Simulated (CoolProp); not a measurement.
A simple Rankine cycle with R1234ze(Z): condensing at 299.15 K, boiler at 1.01 MPa, turbine inlet 439 K, turbine efficiency 0.75, pump efficiency 0.8, no recuperator. Each further row changes one setting.

Values from CoolProp's reference Helmholtz-energy equation of state, Akasaka 2019.

```
case                             thermal efficiency (%)  net work (kJ/kg)  heat in (kJ/kg)  turbine exit temperature (K)  volume ratio over the turbine
-------------------------------  ----------------------  ----------------  ---------------  ----------------------------  -----------------------------
as stated                                          10.6              35.2              332                         395.3                           5.36
condensing temperature 291.15 K                    11.9              40.9              342                         389.0                           7.04
boiler pressure 0.707 MPa                           8.6              28.8              336                         405.4                           3.73
turbine efficiency 0.65                             9.1              30.4              332                         400.0                           5.43
```
